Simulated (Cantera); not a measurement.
## Equilibrium for titanium nitride, carbide and oxide coatings: Ti(OiPr)4 + CH4 + H2 + N2

Feed: 1 mol Ti(OiPr)4, 6.4 mol CH4, 80 mol H2, 11 mol N2, held at 113 Torr.

These are equilibrium values from Cantera (NASA tables, ideal gas, pure condensed phases), not measurements of a reactor. Candidate condensed phases: C, C6H6, C7H8, C8H18, H2O, Ti, TiC, TiN, TiO, TiO2, Ti2O3, Ti3O5, Ti4O7; 139 gas species. The feed counts by its element totals alone. TiN, TiC: taken at fixed stoichiometry. Condensed phases not in the tables: solid solutions among these carbides, nitrides and lower oxides. Rates play no part.

From 1250 K to 1525 K the condensed part is C(graphite) + TiN(s). From 1550 K to 1575 K the condensed part is C(graphite) + TiC(s).

```csv
T (K),x H2,x N2,x CO,x CH4,x HCN,x H,n C(graphite),n TiN(s),n TiC(s)
1250,0.879,0.0867,0.0330,0.00127,3.50e-5,1.17e-6,14.2,1.00,0
1275,0.879,0.0866,0.0330,0.00107,4.49e-5,1.78e-6,14.3,1.00,0
1300,0.879,0.0866,0.0330,0.000912,5.71e-5,2.68e-6,14.3,1.00,0
1325,0.880,0.0866,0.0330,0.000779,7.20e-5,3.96e-6,14.3,1.00,0
1350,0.880,0.0866,0.0330,0.000669,8.99e-5,5.77e-6,14.3,1.00,0
1375,0.880,0.0866,0.0330,0.000578,0.000111,8.30e-6,14.3,1.00,0
1400,0.880,0.0865,0.0330,0.000502,0.000137,1.18e-5,14.3,1.00,0
1425,0.880,0.0865,0.0330,0.000438,0.000167,1.65e-5,14.3,1.00,0
1450,0.880,0.0865,0.0330,0.000383,0.000202,2.29e-5,14.3,1.00,0
1475,0.880,0.0865,0.0330,0.000338,0.000244,3.14e-5,14.3,1.00,0
1500,0.880,0.0864,0.0330,0.000298,0.000292,4.26e-5,14.3,1.00,0
1525,0.880,0.0864,0.0330,0.000265,0.000347,5.73e-5,14.3,1.00,0
1550,0.876,0.0901,0.0328,0.000234,0.000418,7.61e-5,13.3,0,1.00
1575,0.876,0.0901,0.0328,0.000209,0.000491,0.000100,13.3,0,1.00
```
x: gas mole fraction; n: condensed amount in mol.
